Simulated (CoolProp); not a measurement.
A single-stage vapour-compression cycle with the fluid: evaporating at 209.15 K (dew point), condensing at 264.15 K (bubble point), superheat 2 K, subcooling 2 K, compressor efficiency 0.9, no pressure losses. The same conditions are run with several fluids, on thermodynamics alone (safety and materials aside).

Computed with CoolProp (reference Helmholtz-energy equation of state of each fluid (R404A: Lemmon 2003; R22: Kamei 1995; ammonia: Gao 2020; R1123: Akasaka 2020; fluoroethane (R161): Wu 2012; carbonyl sulfide: Lemmon 2006)). Blends and air are pseudo-pure fits.

Task: Rank R404A, R22, ammonia, R1123, fluoroethane (R161), carbonyl sulfide by cooling COP, highest first.

Result: fluoroethane (R161) (2.79), R22 (2.77), carbonyl sulfide (2.75), R1123 (2.66), R404A (2.64), ammonia (2.59)

| fluid | pressure ratio | discharge temperature (K) | refrigerating effect (kJ/kg) | volumetric capacity (kJ/m³) |
|---|---|---|---|---|
| R404A | 12.1 | 290.3 | 145 | 312 |
| R22 | 12.4 | 328.1 | 190 | 283 |
| ammonia | 18.1 | 433.2 | 1220 | 200 |
| R1123 | 9.42 | 299.2 | 158 | 668 |
| fluoroethane (R161) | 12.8 | 324.6 | 349 | 243 |
| carbonyl sulfide | 9.69 | 353.8 | 255 | 452 |
